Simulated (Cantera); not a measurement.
**Gas-phase reforming**

An isothermal, constant-pressure homogeneous reactor starts with 27.9 % CH4, 47.4 % CO2, 24.5 % H2, 0.237 % N2, at 1375 K and 85000 Pa.

Computed with Cantera and GRI-Mech 3.0 (53 species, 325 reactions).

```
t (s)      x CH4  x CO2   x H2    x CH3    x CH2O   x HO2    x C2H4
--------  ------  -----  -----  -------  --------  ------  --------
0.000300   0.279  0.474  0.245  4.32e-6  1.78e-10  <1e-12   3.62e-9
0.00107    0.279  0.474  0.245  1.19e-5   5.73e-9  <1e-12   1.32e-7
0.00382    0.279  0.474  0.245  1.64e-5   5.45e-8  <1e-12   2.21e-6
0.0136     0.278  0.473  0.245  1.95e-5   1.75e-7  <1e-12   2.43e-5
0.0486     0.278  0.472  0.244  2.23e-5   2.56e-7  <1e-12  0.000191
0.173      0.276  0.466  0.240  2.27e-5   2.65e-7  <1e-12  0.000714
0.618      0.269  0.446  0.229  2.28e-5   2.77e-7  <1e-12   0.00151
2.20       0.244  0.383  0.199  2.25e-5   3.16e-7  <1e-12   0.00295
7.86       0.172  0.252  0.164  1.95e-5   4.11e-7  <1e-12   0.00601
28.0      0.0854  0.154  0.199  1.31e-5   2.95e-7  <1e-12    0.0106
100       0.0754  0.122  0.246  1.12e-5   1.57e-7  <1e-12   0.00797
```
x: mole fraction; the columns are a selection and need not sum to one.

Equilibrium at this temperature and pressure: CH4 6.84e-6, CO2 0.0415, H2 0.432, CH3 7.76e-10, CH2O 7.39e-8, HO2 <1e-12, C2H4 2.39e-11 (gas phase only).
